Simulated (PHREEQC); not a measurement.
K2CO3 is added in steps, without added water, to 1 kg of water holding 0.0095 mol/kgw KH2PO4, 0.0002 mol/kgw H2SO4 and 0.00053 mol/kgw H4SiO4, at 80 °C. Oxygen alone is held at its pressure in air (log pO2 = -0.68). The system is closed to CO2. The run lets Quartz precipitate or redissolve, and no other solid.

Base run: PHREEQC, ion-association model, wateq4f.dat. Each further column changes one thing. The table gives H3SiO4- (mol/kgw).

```tsv
K2CO3 added (mol)	base	diluted 2-fold with water	KH2PO4 from 0.0095 to 0.00855 mol/kgw	temperature from 80 to 30 °C	no solid may form
0	2.65e-9	1.81e-9	2.48e-9	…	2.79e-9
0.002375	1.16e-6	1.73e-6	…	1.03e-7	1.22e-6
0.00475	3.10e-6	2.20e-5	3.76e-6	2.78e-7	3.26e-6
0.007125	8.00e-6	0.000156	1.18e-5	7.23e-7	8.33e-6
0.0095	4.31e-5	0.000194	0.000120	4.60e-6	4.31e-5
0.01188	0.000229	0.000210	0.000288	5.62e-5	0.000229
0.01425	0.000326	0.000219	0.000357	0.000118	0.000326
0.01663	0.000373	0.000224	0.000393	…	0.000373
0.019	0.000401	0.000228	0.000415	0.000232	0.000401
```

Q: Complete the blanks.

A: 
- 0, temperature from 80 to 30 °C: 1.43e-10
- 0.002375, KH2PO4 from 0.0095 to 0.00855 mol/kgw: 1.31e-6
- 0.01663, temperature from 80 to 30 °C: 0.000176

H3PO4, which wateq4f.dat lacks, is added to it with the constant of phreeqc.dat. At this temperature some constants are extrapolated from 25 °C, and those without enthalpy data are left unchanged.
